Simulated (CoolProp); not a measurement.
A simple Rankine cycle with 1-butene: condensing at 307.15 K, boiler at 3.09 MPa, turbine inlet 408.7 K, turbine efficiency 0.65, pump efficiency 0.7, no recuperator. Each further row changes one setting.

The numbers come from the reference Helmholtz-energy equation of state, Lemmon 2005 in CoolProp. It is a short technical equation, of lower accuracy than the large ones.

```json
[
 {"case": "as stated", "thermal efficiency (%)": "[?]", "net work (kJ/kg)": "49.1", "heat in (kJ/kg)": "447", "turbine exit temperature (K)": "334.4", "volume ratio over the turbine": "10.5"},
 {"case": "turbine inlet 428.7 K", "thermal efficiency (%)": "[?]", "net work (kJ/kg)": "57.3", "heat in (kJ/kg)": "508", "turbine exit temperature (K)": "363.5", "volume ratio over the turbine": "9.35"},
 {"case": "condensing temperature 299.15 K", "thermal efficiency (%)": "[?]", "net work (kJ/kg)": "[?]", "heat in (kJ/kg)": "466", "turbine exit temperature (K)": "[?]", "volume ratio over the turbine": "[?]"},
 {"case": "boiler pressure 2.16 MPa", "thermal efficiency (%)": "10.0", "net work (kJ/kg)": "48.7", "heat in (kJ/kg)": "[?]", "turbine exit temperature (K)": "358.2", "volume ratio over the turbine": "6.12"},
 {"case": "turbine efficiency 0.55", "thermal efficiency (%)": "9.1", "net work (kJ/kg)": "40.5", "heat in (kJ/kg)": "447", "turbine exit temperature (K)": "339.2", "volume ratio over the turbine": "[?]"}
]
```

Q: What belongs in the gaps?

A: 
- as stated, thermal efficiency (%): 11.0
- turbine inlet 428.7 K, thermal efficiency (%): 11.3
- condensing temperature 299.15 K, thermal efficiency (%): 11.9
- condensing temperature 299.15 K, net work (kJ/kg): 55.5
- condensing temperature 299.15 K, turbine exit temperature (K): 329.1
- condensing temperature 299.15 K, volume ratio over the turbine: 13.2
- boiler pressure 2.16 MPa, heat in (kJ/kg): 489
- turbine efficiency 0.55, volume ratio over the turbine: 10.7
